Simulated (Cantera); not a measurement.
Input (Python, Cantera):

```python
import numpy as np
import cantera as ct

gas = ct.Solution("gri30.yaml")
gas.TPX = 375, 410000, {'CO': 1, 'H2': 0.047, 'CH4': 0.12, 'O2': 0.636, 'N2': 2.8}
flame = ct.FreeFlame(gas, width=0.015)
flame.set_refine_criteria(ratio=3, slope=0.08, curve=0.16)
flame.transport_model = "mixture-averaged"
flame.solve(loglevel=0, auto=True)
z, T = flame.grid, flame.T
thick = (T[-1] - T[0]) / np.gradient(T, z).max()
show = ['CO', 'H2', 'CH4', 'H2O2', 'C2H2', 'CH2CO']
print(f"laminar burning velocity  {flame.velocity[0] * 100:.3f} cm/s")
print(f"burnt temperature         {T[-1]:.1f} K")
print(f"thermal thickness         {thick * 1e3:.4f} mm")
print(f"grid points               {len(z)}")
z0 = z[flame.heat_release_rate.argmax()]
print(f"{'z/mm':>9s}{'T/K':>9s}{'u/(m/s)':>9s}" + "".join(f"{s:>11s}" for s in show))
rows = []
for k in (-3, -2, -1.5, -1, -0.5, -0.25, 0, 0.25, 0.5, 1, 2, 4, 8):
    zz = z0 + k * thick
    rows.append([k * thick, np.interp(zz, z, T), np.interp(zz, z, flame.velocity),
                 *(np.interp(zz, z, flame.X[gas.species_index(s)]) for s in show)])
    print(f"{rows[-1][0] * 1e3:9.3f}{rows[-1][1]:9.1f}{rows[-1][2]:9.3f}" + "".join(f"{x:11.3e}" for x in rows[-1][3:]))
```

It prints:

```
laminar burning velocity  56.141 cm/s
burnt temperature         2308.1 K
thermal thickness         0.1170 mm
grid points               131
     z/mm      T/K  u/(m/s)         CO         H2        CH4       H2O2       C2H2      CH2CO
   -0.351    375.0    0.561  2.173e-01  1.019e-02  2.607e-02  5.954e-09  2.911e-13  4.109e-12
   -0.234    375.3    0.562  2.173e-01  1.014e-02  2.607e-02  1.161e-07  7.730e-12  1.500e-10
   -0.176    376.8    0.564  2.172e-01  1.006e-02  2.604e-02  7.348e-07  6.048e-11  1.461e-09
   -0.117    391.1    0.585  2.169e-01  9.863e-03  2.579e-02  7.457e-06  8.878e-10  3.064e-08
   -0.059    613.7    0.918  2.098e-01  9.384e-03  2.186e-02  8.442e-05  2.963e-08  1.884e-06
   -0.029   1021.1    1.518  1.933e-01  9.018e-03  1.387e-02  7.473e-05  1.315e-07  8.879e-06
    0.000   1462.3    2.144  1.658e-01  7.816e-03  3.615e-03  5.164e-06  3.801e-07  8.321e-06
    0.029   1704.0    2.455  1.329e-01  5.750e-03  2.184e-04  1.082e-06  5.618e-08  8.381e-07
    0.059   1828.9    2.600  1.094e-01  5.237e-03  6.219e-06  6.984e-07  9.752e-10  2.732e-08
    0.117   1963.9    2.757  8.979e-02  5.395e-03  5.478e-09  4.062e-07  2.455e-13  3.596e-11
    0.234   2083.8    2.902  7.945e-02  4.953e-03  1.029e-13  2.321e-07  5.289e-18  2.026e-15
    0.468   2176.6    3.012  7.176e-02  4.271e-03  2.791e-15  1.347e-07  9.121e-19  2.176e-16
    0.936   2241.0    3.087  6.557e-02  3.762e-03  1.551e-15  7.715e-08  1.047e-18  1.295e-16
```

Detailed kinetics in Cantera: GRI-Mech 3.0 (53 species, 325 reactions). Burning velocities carry a grid error of a few per cent, more on coarse grids.
